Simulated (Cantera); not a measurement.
A Cantera script and what it prints.

```python
import numpy as np
import cantera as ct

gas_names = """
    F FO FO2 F2 F2O FS2F,fluorodisu H HF HOF HO2 HSO3F H2 H2F2 H2O H2O2 H2S H2SO4 H3F3 H4F4 H5F5 H6F6
    H7F7 O OH O2 O3 S SF SF2 SF3 SF4 SF5 SF6 SH SO SOF2 SO2 SO2F2 SO3 S2 S2F2,thiothiony S2O S8
""".split()
cond_names = """
    H2O(s) H2O(L) H2SO4(L) S(cr1) S(cr2) S(L)
""".split()


# ... load() reads the species with a 1 bar reference pressure and builds the phases ...
atoms = {
    'HF': {'H': 1, 'F': 1},
    'SO2': {'S': 1, 'O': 2},
    'H2': {'H': 2},
}
top_T = {}  # K; cautious upper limits of use, not melting points


# ... equilibrate(T, P, feed) seeds the gas with the atoms and calls Mixture.equilibrate('TP', solver="vcs", rtol=1e-11, max_steps=5000) ...
results = []
feed = {'HF': 1, 'SO2': 0.11, 'H2': 0.12}  # mol
T = 2048.15  # K
P = 53000  # Pa
mix = equilibrate(T, P, feed)
results.append((T, P, feed, dict(zip(mix.species_names, mix.species_moles))))
x = sorted(zip(gas.X, gas.species_names), reverse=True)
print(f"T = {T:g} K  P = {P:g} Pa  gas = {mix.phase_moles(0):.4g} mol")
print("   x: " + "  ".join(f"{s} {v:.3e}" for v, s in x if v > 0.0001))
print("   condensed (mol): " + ("  ".join(f"{mix.phase(i).name} {mix.phase_moles(i):.4g}"
      for i in range(1, mix.n_phases) if mix.phase_moles(i) > 1e-12) or "none"))
```

Result:

```
T = 2048.15 K  P = 53000 Pa  gas = 1.212 mol
   x: HF 8.253e-01  H2O 7.061e-02  SO2 5.009e-02  H2 2.623e-02  S2 1.321e-02  SO 1.028e-02  SH 1.477e-03  H2S 1.140e-03  S 6.834e-04  H 4.987e-04  S2O 3.401e-04  OH 1.462e-04
   condensed (mol): none
```

Cantera equilibrium calculation (NASA polynomials, part measured and part estimated; ideal gas, pure solids and liquids).
